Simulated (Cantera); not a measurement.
Predominance diagram of Mg at 627 °C against the partial pressures of O2 and Cl2 (log10, bar). Cantera with NASA thermochemical tables; ideal gases at 1 bar, condensed phases pure. Candidates: Mg(s), MgCl2(s), MgO(s). Only these pure phases compete in this equilibrium. Not in the tables: oxide halides.

```
log p(Cl2) \ log p(O2)
        columns: -34, -31.6, -29.1, -26.7, -24.3, -21.9, -19.4, -17, -14.6, -12.1, -9.7, -7.3, -4.9, -2.4, 0
      0  A A A A A A A A A A A A A A B
   -2.5  A A A A A A A A A A A A B B B
   -5.1  A A A A A A A A A A B B B B B
   -7.6  A A A A A A A A B B B B B B B
  -10.2  A A A A A A B B B B B B B B B
  -12.7  A A A A B B B B B B B B B B B
  -15.3  A A B B B B B B B B B B B B B
  -17.8  B B B B B B B B B B B B B B B
  -20.4  B B B B B B B B B B B B B B B
  -22.9  B B B B B B B B B B B B B B B
  -25.5  B B B B B B B B B B B B B B B
    -28  B B B B B B B B B B B B B B B
```

A: MgCl2(s); B: MgO(s).
